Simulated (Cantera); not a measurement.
Standard-state values (1 bar) from the NASA 1993 polynomials, evaluated with Cantera. Values are per mole of reaction as written; species without (g) are pure solids or liquids, kept so even where they would boil at 1 bar. TiC: taken at fixed stoichiometry.

Problem. Between 498 and 1298 K, where is each reaction favourable under standard conditions?
- C2H4(g) + 4 TiCl2 = 4 H(g) + 2 TiC + 2 TiCl4(g)

Solution. 
- C2H4(g) + 4 TiCl2 = 4 H(g) + 2 TiC + 2 TiCl4(g): ΔG° is 663 kJ at 498 K and 141 kJ at 1298 K; it stays positive (K < 1). ΔH° is 968 kJ and ΔS° 637 J/K at 1298 K.
